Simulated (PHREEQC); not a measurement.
Consider water at 65 °C with 0.01 mol/kgw BaCl2, 3.4e-05 mol/kgw NaHCO3 and 3.6e-05 mol/kgw MgSO4. Closed to the air; pH follows from the charge balance.

Model: ion-association model, wateq4f.dat, run in PHREEQC.

| quantity | before | after |
|---|---|---|
| pH | 7.23 | 7.12 |
| BaSO4 (mol/kgw) | 2.00e-5 | 1.98e-5 |
| SO4-2 (mol/kgw) | 1.59e-5 | 1.61e-5 |
| BaOH+ (mol/kgw) | 3.42e-9 | 2.66e-9 |
| SI of Barite (BaSO4) | +2.19 | +2.14 |

Task: Name the change that produced these shifts.
A. NaHCO3 left out
B. diluted 2-fold with water
C. temperature from 65 to 15 °C
D. temperature from 65 to 75 °C
E. diluted 10-fold with water

Result: D, temperature from 65 to 75 °C

Precipitation was switched off in this run. Some of these states are supersaturated (in Barite, for instance). Away from 25 °C the constants follow the database's enthalpies or fits; those with neither stay at their 25 °C values.
